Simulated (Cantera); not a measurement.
## Adiabatic ignition

An adiabatic, constant-pressure homogeneous reactor starts with C2H4 : O2 : N2 = 1 : 1.58 : 5.94 (molar parts), equivalence ratio 1.9, at 1450 K and 180000 Pa.

Detailed kinetics in Cantera: GRI-Mech 3.0 (53 species, 325 reactions). GRI-Mech 3.0 was tuned for natural gas; its chemistry of ethylene as a main component is partial and can be far from experiment.

```tsv
t (s)	T (K)	x C2H4	x O2	x HCO	x NO	x C2H2	x H2O	x O
6.00e-6	1450	0.117	0.185	7.17e-9	<1e-12	3.80e-6	1.26e-7	1.42e-8
2.00e-5	1651	0.0821	0.147	0.000325	1.91e-8	0.00322	0.0191	0.000376
6.65e-5	2826	2.65e-11	8.62e-5	4.88e-7	0.000545	3.99e-7	0.0895	0.000249
0.000221	2790	<1e-12	0.000151	5.44e-7	0.000656	<1e-12	0.0877	0.000432
0.000736	2779	<1e-12	0.000171	5.62e-7	0.000768	<1e-12	0.0872	0.000490
0.00245	2779	<1e-12	0.000170	5.61e-7	0.000872	<1e-12	0.0871	0.000488
0.00815	2779	<1e-12	0.000170	5.61e-7	0.000882	<1e-12	0.0871	0.000488
0.0271	2779	<1e-12	0.000170	5.61e-7	0.000882	<1e-12	0.0871	0.000488
0.0903	2779	<1e-12	0.000170	5.61e-7	0.000882	<1e-12	0.0871	0.000488
0.300	2779	<1e-12	0.000170	5.61e-7	0.000882	<1e-12	0.0871	0.000488
1.00	2779	<1e-12	0.000170	5.61e-7	0.000882	<1e-12	0.0871	0.000488
```
x: mole fraction; the columns are a selection and need not sum to one.

The time of steepest temperature rise is 24.1 µs, the temperature at 1.00 s comes out as 2779 K and the equilibrium temperature comes out as 2779 K. The x(C2H4) at 1.00 s is <1e-12 (gas-phase equilibrium <1e-12), the x(O2) at 1.00 s is 0.000170 (gas-phase equilibrium 0.000170) and the x(HCO) at 1.00 s comes out as 5.61e-7 (gas-phase equilibrium 5.61e-7).
